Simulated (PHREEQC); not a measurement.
PHREEQC input (ion-association model, wateq4f.dat):

```
SOLUTION 1
  temp 20
  units mol/kgw
  pH 7 charge
  Cl 0.0112
  Mg 0.0057
  C(4) 0.0078
  S(6) 0.0001
END
```

Output (species under 1e-12 mol/kgw left out):

```
Initial solution 1.

-----------------------------Solution composition------------------------------

	Elements           Molality       Moles

	C(4)              7.800e-03   7.800e-03
	Cl                1.120e-02   1.120e-02
	Mg                5.700e-03   5.700e-03
	S(6)              1.000e-04   1.000e-04

----------------------------Description of solution----------------------------

                                       pH  =   4.235      Charge balance
                                       pe  =   4.000
                        Activity of water  =   1.000
                 Ionic strength (mol/kgw)  =   1.714e-02
                       Mass of water (kg)  =   1.000e+00
                 Total alkalinity (eq/kg)  =  -4.474e-18
                       Total CO2 (mol/kg)  =   7.800e-03
                       Temperature (°C)  =  20.00
                  Electrical balance (eq)  =  -1.483e-17
 Percent error, 100*(Cat-|An|)/(Cat+|An|)  =  -0.00
                               Iterations  =   9
                                  Total H  = 1.110126e+02
                                  Total O  = 5.552228e+01

----------------------------Distribution of species----------------------------

                                               Log       Log       Log    mole V
   Species          Molality    Activity  Molality  Activity     Gamma  cm³/mol

   H+              6.495e-05   5.819e-05    -4.187    -4.235    -0.048      0.00
   OH-             1.332e-10   1.166e-10    -9.876    -9.933    -0.058     (0)
   H2O             5.551e+01   9.996e-01     1.744    -0.000     0.000     18.05
C(4)          7.800e-03
   CO2             7.735e-03   7.765e-03    -2.112    -2.110     0.002     (0)
   HCO3-           6.267e-05   5.537e-05    -4.203    -4.257    -0.054     (0)
   MgHCO3+         2.524e-06   2.216e-06    -5.598    -5.654    -0.057     (0)
   MgCO3           1.230e-10   1.235e-10    -9.910    -9.908     0.002     (0)
   CO3-2           6.576e-11   4.008e-11   -10.182   -10.397    -0.215     (0)
Cl            1.120e-02
   Cl-             1.120e-02   9.815e-03    -1.951    -2.008    -0.057     (0)
Mg            5.700e-03
   Mg+2            5.667e-03   3.488e-03    -2.247    -2.457    -0.211     (0)
   MgSO4           3.008e-05   3.020e-05    -4.522    -4.520     0.002     (0)
   MgHCO3+         2.524e-06   2.216e-06    -5.598    -5.654    -0.057     (0)
   MgOH+           1.548e-10   1.374e-10    -9.810    -9.862    -0.052     (0)
   MgCO3           1.230e-10   1.235e-10    -9.910    -9.908     0.002     (0)
S(6)          1.000e-04
   SO4-2           6.968e-05   4.211e-05    -4.157    -4.376    -0.219     (0)
   MgSO4           3.008e-05   3.020e-05    -4.522    -4.520     0.002     (0)
   HSO4-           2.432e-07   2.141e-07    -6.614    -6.669    -0.055     (0)

------------------------------Saturation indices-------------------------------

  Phase               SI** log IAP   log K(293 K,   1 atm)

  Brucite         -11.17      6.01   17.18  Mg(OH)2
  CO2(g)           -0.70     -2.11   -1.41  CO2
  Epsomite         -4.66     -6.83   -2.18  MgSO4:7H2O
  H2(g)           -16.47    -19.60   -3.13  H2
  H2O(g)           -1.64     -0.00    1.64  H2O
  Magnesite        -4.90    -12.85   -7.95  MgCO3
  O2(g)           -51.97    -54.82   -2.85  O2

**For a gas, SI = log10(fugacity). Fugacity = pressure * phi / 1 atm.
  For ideal gases, phi = 1.
```

This is a speciation only: nothing precipitates in the calculation. Species that the database lacks are ignored. Rows of some solids may be left out of the saturation table. The pe isn't typed and stays at its default of 4, so the indices of metals, sulfur and redox gases mean little.
